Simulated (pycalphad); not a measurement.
Source of the numbers: pycalphad with the COST 507 light-alloy database (1999); pressure 1 atm. These are 1990s assessments: newer ones move some temperatures and phases. Amounts are mole fractions of atoms.

Problem. Give the equilibrium state of Mg-1.09Si-3.72Cu (at.%) at 477 °C.

Solution. hcp, fraction 0.857, with <0.01 Si, 0.04 Cu at.%; CUMG2, fraction 0.110, with no Si, 33.3 Cu at.%; MG2SI, fraction 0.033, with 33.3 Si, no Cu at.%.

Problem. Give the equilibrium state of Mg-1.09Si-3.72Cu (at.%) at 577 °C.

Solution. hcp, fraction 0.500, with <0.01 Si, 0.03 Cu at.%; liquid, fraction 0.493, with 1.7 Si, 7.5 Cu at.%; MG2SI, fraction 0.007, with 33.3 Si, no Cu at.%.

Database names, with the compositions (at.%) that they take in these runs: MG2SI: Mg 67 Si 33; CUMG2: Mg 67 Cu 33. An entry "none" or "no" means that the model of the phase leaves that element out.
